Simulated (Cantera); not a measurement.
A perfectly stirred reactor is fed with CH4 : H2 : O2 : N2 = 1 : 0.11 : 2.45 : 9.2 (molar parts), equivalence ratio 0.84, at 101000 Pa; it is adiabatic with a 623 K inlet, and is followed from long to short residence time, starting on the burning branch (τ in s: 0.45, 0.14, 0.046, 0.015, 0.0048, 0.0015, 0.0005, 0.00016, 5.2e-05).

Cantera simulation using GRI-Mech 3.0 (53 species, 325 reactions); the numbers are that mechanism's predictions, not measurements.

x: mole fraction; the columns are a selection and need not sum to one.

```
τ (s)    T (K)     x CH4     x H2    x O2   x H2O2    x N2O    x HCN    x CH2O
-------  -----  --------  -------  ------  -------  -------  -------  --------
0.45      2259   4.88e-7  0.00156  0.0302  1.12e-7  2.86e-7  5.52e-8   8.45e-8
0.14      2258   1.50e-6  0.00164  0.0309  1.14e-7  2.90e-7  1.14e-7   2.62e-7
0.046     2253   4.16e-6  0.00185  0.0318  1.16e-7  2.90e-7  1.71e-7   7.34e-7
0.015     2235   1.06e-5  0.00240  0.0328  1.19e-7  2.87e-7  2.11e-7   1.89e-6
0.0048    2194   2.50e-5  0.00362  0.0345  1.37e-7  2.68e-7  2.42e-7   4.34e-6
0.0015    2123   5.82e-5  0.00568  0.0371  1.83e-7        …  2.92e-7   9.47e-6
0.00050   2034  0.000138  0.00811  0.0405  2.62e-7        …  3.87e-7   2.04e-5
0.00016   1926  0.000394   0.0106  0.0455  3.97e-7        …  5.99e-7   5.07e-5
5.2e-5    1795   0.00162   0.0132  0.0568  6.20e-7        …  1.25e-6  0.000171
```

### Question
Fill in the missing entries.

### Answer

- 0.0015, x N2O: 2.28e-7
- 0.00050, x N2O: 1.90e-7
- 0.00016, x N2O: 1.59e-7
- 5.2e-5, x N2O: 1.21e-7
